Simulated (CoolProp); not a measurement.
The fluid at 298.15 K and 0.0205 MPa is throttled through a valve to 0.0117 MPa with no heat exchange. The same conditions are run with several fluids, on thermodynamics alone (safety and materials aside).

Computed with CoolProp (reference Helmholtz-energy equation of state of each fluid (acetone: Lemmon 2006; R22: Kamei 1995; R507A: Lemmon 2003; fluoroethane (R161): Wu 2012; R245ca: Zhou 2016)). Blends and air are pseudo-pure fits.

| fluid | temperature change (K) | final density (kg/m³) |
|---|---|---|
| acetone | (withheld) | (withheld) |
| R22 | -0.2 | (withheld) |
| R507A | (withheld) | 0.468 |
| fluoroethane (R161) | -0.2 | (withheld) |
| R245ca | -0.2 | (withheld) |

**Question.** Complete the blanks.

**Answer.** 
- acetone, temperature change (K): -1.3
- acetone, final density (kg/m³): 0.278
- R22, final density (kg/m³): 0.409
- R507A, temperature change (K): -0.1
- fluoroethane (R161), final density (kg/m³): 0.227
- R245ca, final density (kg/m³): 0.636
